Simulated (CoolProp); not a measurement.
A single-stage vapour-compression cycle with R1123: evaporating at 223.15 K (dew point), condensing at 272.15 K (bubble point), superheat 5 K, subcooling 8 K, compressor efficiency 0.8, no pressure losses. Each further row changes one setting.

Computed with CoolProp (reference Helmholtz-energy equation of state, Akasaka 2020).

```csv
case,cooling COP,pressure ratio,discharge temperature (K),refrigerating effect (kJ/kg),volumetric capacity (kJ/m³)
as stated,3.04,6.02,307.6,165,1310
evaporating temperature 228.15 K,…,4.82,303.4,168,1650
condensing temperature 267.15 K,3.48,…,300.5,172,1370
subcooling 13 K,3.17,6.02,307.6,172,1370
superheat 15 K,3.02,6.02,318.4,173,1310
compressor efficiency 0.7,…,6.02,315.7,165,1310
```

Question: What belongs in the gaps?

Answer: 
- evaporating temperature 228.15 K, cooling COP: 3.54
- condensing temperature 267.15 K, pressure ratio: 5.18
- compressor efficiency 0.7, cooling COP: 2.66
